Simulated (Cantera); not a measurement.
Reactions in the system C-O-Si

Standard-state values (1 bar) from the NASA 1993 polynomials, evaluated with Cantera. Values are per mole of reaction as written; species without (g) are pure solids or liquids, kept so even where they would boil at 1 bar.

SiC + C → SiC₂(g)

```json
[
 {"T (K)": "575", "ΔH° (kJ)": "688.7", "ΔS° (J/K)": "215.9", "ΔG° (kJ)": "564.5", "log10 K": "-51.28"},
 {"T (K)": "775", "ΔH° (kJ)": "687.3", "ΔS° (J/K)": "213.8", "ΔG° (kJ)": "521.6", "log10 K": "-35.15"},
 {"T (K)": "975", "ΔH° (kJ)": "685.1", "ΔS° (J/K)": "211.4", "ΔG° (kJ)": "479.0", "log10 K": "-25.66"},
 {"T (K)": "1175", "ΔH° (kJ)": "682.6", "ΔS° (J/K)": "209.0", "ΔG° (kJ)": "437.0", "log10 K": "-19.43"},
 {"T (K)": "1375", "ΔH° (kJ)": "679.7", "ΔS° (J/K)": "206.7", "ΔG° (kJ)": "395.4", "log10 K": "-15.02"},
 {"T (K)": "1575", "ΔH° (kJ)": "676.5", "ΔS° (J/K)": "204.6", "ΔG° (kJ)": "354.3", "log10 K": "-11.75"},
 {"T (K)": "1775", "ΔH° (kJ)": "673.2", "ΔS° (J/K)": "202.6", "ΔG° (kJ)": "313.6", "log10 K": "-9.23"},
 {"T (K)": "1975", "ΔH° (kJ)": "669.8", "ΔS° (J/K)": "200.8", "ΔG° (kJ)": "273.2", "log10 K": "-7.23"},
 {"T (K)": "2175", "ΔH° (kJ)": "666.3", "ΔS° (J/K)": "199.1", "ΔG° (kJ)": "233.3", "log10 K": "-5.60"},
 {"T (K)": "2375", "ΔH° (kJ)": "662.7", "ΔS° (J/K)": "197.5", "ΔG° (kJ)": "193.6", "log10 K": "-4.26"}
]
```

SiC + 2 SiO(g) → CO₂(g) + 3 Si

```tsv
T (K)	ΔH° (kJ)	ΔS° (J/K)	ΔG° (kJ)	log10 K	condensed phases
575	-116.2	-161.9	-23.1	2.10	SiC(s), Si(s)
775	-113.7	-158.3	8.9	-0.60	SiC(s), Si(s)
975	-111.1	-155.2	40.3	-2.16	SiC(s), Si(s)
1175	-108.1	-152.5	71.0	-3.16	SiC(s), Si(s)
1375	-104.9	-149.9	101.2	-3.85	SiC(s), Si(s)
1575	-101.3	-147.5	131.0	-4.34	SiC(s), Si(s)
1775	52.7	-56.3	152.7	-4.49	SiC(s), Si(l)
1975	55.5	-54.8	163.8	-4.33	SiC(s), Si(l)
2175	58.2	-53.5	174.6	-4.19	SiC(s), Si(l)
2375	60.8	-52.4	185.2	-4.07	SiC(s), Si(l)
```

4 C + 2 SiO(g) → O₂(g) + 2 SiC₂(g)

```
T (K)  ΔH° (kJ)  ΔS° (J/K)  ΔG° (kJ)  log10 K
-----  --------  ---------  --------  -------
575      1435.3      243.5    1295.2  -117.66
775      1435.5      244.0    1246.5   -84.01
975      1434.6      242.9    1197.8   -64.17
1175     1432.9      241.3    1149.3   -51.09
1375     1430.8      239.7    1101.2   -41.83
1575     1428.3      238.0    1053.5   -34.94
1775     1425.6      236.4    1006.0   -29.60
1975     1422.8      234.9     958.9   -25.36
2175     1419.9      233.5     912.1   -21.90
2375     1417.1      232.2     865.5   -19.03
```
